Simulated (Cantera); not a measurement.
Source: NASA polynomial tables (part measured, part estimated), evaluated in Cantera. Values are per mole of reaction as written; species without (g) are pure solids or liquids, kept so even where they would boil at 1 bar.

Task: Between 898 and 1298 K, where is each reaction favourable under standard conditions?
- O₃(g) + 6 Cs + 3 H₂O(g) → 6 CsOH

Result: 
- O₃(g) + 6 Cs + 3 H₂O(g) → 6 CsOH: ΔG° is -1342 kJ at 898 K and -1159 kJ at 1298 K; it stays negative (K > 1). ΔH° is -1728 kJ and ΔS° -439 J/K at 1298 K.
